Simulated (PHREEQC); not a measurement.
Part of a PHREEQC output (ion-association model, wateq4f.dat) (species under 1e-09 mol/kgw left out):

```
Initial solution 1.

-----------------------------Solution composition------------------------------

	Elements           Molality       Moles

	B                 1.660e-01   1.660e-01
	C(4)              1.284e-05   1.284e-05  Equilibrium with CO2(g)
	Cu(2)             8.300e-02   8.300e-02
	F                 6.640e-01   6.640e-01

----------------------------Description of solution----------------------------

                                       pH  =   2.570      Charge balance
                                       pe  =   4.000
                        Activity of water  =   0.996
                 Ionic strength (mol/kgw)  =   2.497e-01
                       Mass of water (kg)  =   1.000e+00
                 Total alkalinity (eq/kg)  =  -4.980e-01
                       Total CO2 (mol/kg)  =   1.284e-05
                       Temperature (°C)  =  25.00
                  Electrical balance (eq)  =  -3.422e-10
 Percent error, 100*(Cat-|An|)/(Cat+|An|)  =  -0.00
                               Iterations  =   9
                                  Total H  = 1.110368e+02
                                  Total O  = 5.551840e+01

----------------------------Distribution of species----------------------------

                                               Log       Log       Log    mole V
   Species          Molality    Activity  Molality  Activity     Gamma  cm³/mol

   H+              3.413e-03   2.693e-03    -2.467    -2.570    -0.103      0.00
   H2O             5.551e+01   9.955e-01     1.744    -0.002     0.000     18.07
B             1.660e-01
   BF4-            1.572e-01   1.037e-01    -0.803    -0.984    -0.181     (0)
   BF3OH-          6.581e-03   4.341e-03    -2.182    -2.362    -0.181     (0)
   H3BO3           1.176e-03   1.245e-03    -2.930    -2.905     0.025     (0)
   BF2(OH)2-       1.024e-03   6.752e-04    -2.990    -3.171    -0.181     (0)
   BF(OH)3-        1.629e-06   1.075e-06    -5.788    -5.969    -0.181     (0)
C(4)          1.284e-05
   CO2             1.280e-05   1.355e-05    -4.893    -4.868     0.025     (0)
   CuHCO3+         3.785e-08   2.795e-08    -7.422    -7.554    -0.132     (0)
   HCO3-           3.041e-09   2.228e-09    -8.517    -8.652    -0.135     (0)
Cu(2)         8.300e-02
   Cu+2            8.166e-02   2.503e-02    -1.088    -1.602    -0.514     (0)
   CuF+            1.337e-03   9.870e-04    -2.874    -3.006    -0.132     (0)
   CuOH+           1.318e-07   9.250e-08    -6.880    -7.034    -0.154     (0)
   CuHCO3+         3.785e-08   2.795e-08    -7.422    -7.554    -0.132     (0)
   Cu2(OH)2+2      1.260e-08   3.744e-09    -7.900    -8.427    -0.527     (0)
F             6.640e-01
   BF4-            1.572e-01   1.037e-01    -0.803    -0.984    -0.181     (0)
   HF              8.265e-03   8.755e-03    -2.083    -2.058     0.025     (0)
   BF3OH-          6.581e-03   4.341e-03    -2.182    -2.362    -0.181     (0)
   F-              3.146e-03   2.167e-03    -2.502    -2.664    -0.162     (0)
   CuF+            1.337e-03   9.870e-04    -2.874    -3.006    -0.132     (0)
   BF2(OH)2-       1.024e-03   6.752e-04    -2.990    -3.171    -0.181     (0)
   H2F2            1.886e-04   1.997e-04    -3.725    -3.700     0.025     (0)
   HF2-            1.057e-04   7.280e-05    -3.976    -4.138    -0.162     (0)
   BF(OH)3-        1.629e-06   1.075e-06    -5.788    -5.969    -0.181     (0)

------------------------------Saturation indices-------------------------------

  Phase               SI** log IAP   log K(298 K,   1 atm)

  Azurite         -15.58    -11.83    3.75  Cu3(OH)2(CO3)2
  CO2(g)           -3.40     -4.87   -1.47  CO2
  Cu(OH)2          -5.11      3.53    8.64  Cu(OH)2
  CuCO3            -8.38    -18.01   -9.63  CuCO3
  CuF2             -6.31     -6.93   -0.62  CuF2
  CuF2:2H2O        -2.38     -6.93   -4.55  CuF2:2H2O
  H2(g)           -13.14    -16.29   -3.15  H2
  H2O(g)           -1.51     -0.00    1.51  H2O
  Malachite        -9.30     -4.15    5.15  Cu2(OH)2CO3
  O2(g)           -56.91    -59.81   -2.89  O2
  Tenorite         -4.08      3.54    7.62  CuO

**For a gas, SI = log10(fugacity). Fugacity = pressure * phi / 1 atm.
  For ideal gases, phi = 1.
```

Problem. What share of the B does its main species hold, and what mean charge does dissolved B carry?

Solution. BF4- holds 95 % of the B; over all its species the charge per B is -0.99.

No solid was allowed to form. Real BF4- forms and hydrolyses slowly; the run takes it at equilibrium. Rows of some solids may be left out of the saturation table. The pe isn't typed and stays at its default of 4, so the indices of metals, sulfur and redox gases mean little.
